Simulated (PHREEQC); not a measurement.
Part of a PHREEQC output (ion-association model with the Debye-Hückel limiting law, wateq4f.dat) (species under 1e-09 mol/kgw left out):

```
Initial solution 1.

-----------------------------Solution composition------------------------------

	Elements           Molality       Moles

	Cl                3.600e-02   3.600e-02
	F                 1.320e-01   1.320e-01
	Si                4.700e-04   4.700e-04
	Tma               6.600e-02   6.600e-02

----------------------------Description of solution----------------------------

                                       pH  =   2.611      Charge balance
                                       pe  =   4.000
                        Activity of water  =   0.996
                 Ionic strength (mol/kgw)  =   6.980e-02
                       Mass of water (kg)  =   1.000e+00
                 Total alkalinity (eq/kg)  =  -1.020e-01
                       Temperature (°C)  =  20.00
                  Electrical balance (eq)  =  -4.465e-12
 Percent error, 100*(Cat-|An|)/(Cat+|An|)  =  -0.00
                               Iterations  =  18
                                  Total H  = 1.111126e+02
                                  Total O  = 5.550622e+01

----------------------------Distribution of species----------------------------

                                               Log       Log       Log    mole V
   Species          Molality    Activity  Molality  Activity     Gamma  cm³/mol

   H+              3.329e-03   2.447e-03    -2.478    -2.611    -0.134      0.00
   H2O             5.551e+01   9.963e-01     1.744    -0.002     0.000     18.05
Cl            3.600e-02
   Cl-             3.600e-02   2.647e-02    -1.444    -1.577    -0.134     (0)
F             1.320e-01
   HF              6.459e-02   6.459e-02    -1.190    -1.190     0.000     (0)
   F-              2.617e-02   1.924e-02    -1.582    -1.716    -0.134     (0)
   H2F2            1.299e-02   1.299e-02    -1.886    -1.886     0.000     (0)
   HF2-            6.219e-03   4.572e-03    -2.206    -2.340    -0.134     (0)
   SiF6-2          4.700e-04   1.373e-04    -3.328    -3.862    -0.534     (0)
Si            4.700e-04
   SiF6-2          4.700e-04   1.373e-04    -3.328    -3.862    -0.534     (0)
Tma           6.600e-02
   Tma+            6.600e-02   5.252e-02    -1.180    -1.280    -0.099     (0)

------------------------------Saturation indices-------------------------------

  Phase               SI** log IAP   log K(293 K,   1 atm)

  Chalcedony       -9.90    -13.51   -3.61  SiO2
  Cristobalite     -9.85    -13.51   -3.66  SiO2
  H2(g)           -13.22    -16.35   -3.13  H2
  H2O(g)           -1.64     -0.00    1.64  H2O
  O2(g)           -58.47    -61.32   -2.85  O2
  Quartz           -9.45    -13.51   -4.06  SiO2
  Silicagel       -10.44    -13.51   -3.07  SiO2
  SiO2(a)         -10.75    -13.51   -2.75  SiO2

**For a gas, SI = log10(fugacity). Fugacity = pressure * phi / 1 atm.
  For ideal gases, phi = 1.
```

What share of the F does its main species hold, and what mean charge does dissolved F carry?

HF holds 49 % of the F; over all its species the charge per F is -0.25.

No solid was allowed to form. Complexes and solids missing from the database can't appear. (CH3)4N+ isn't in the database: it is added as a free cation with an ion size of 4 Å. wateq4f.dat counts part of the HF as a dimer, H2F2, which phreeqc.dat doesn't know; its constant is uncertain. SiF6-2 is the database's only silicon fluoride. Rows of some solids may be left out of the saturation table. The pe isn't typed and stays at its default of 4, so the indices of metals, sulfur and redox gases mean little.
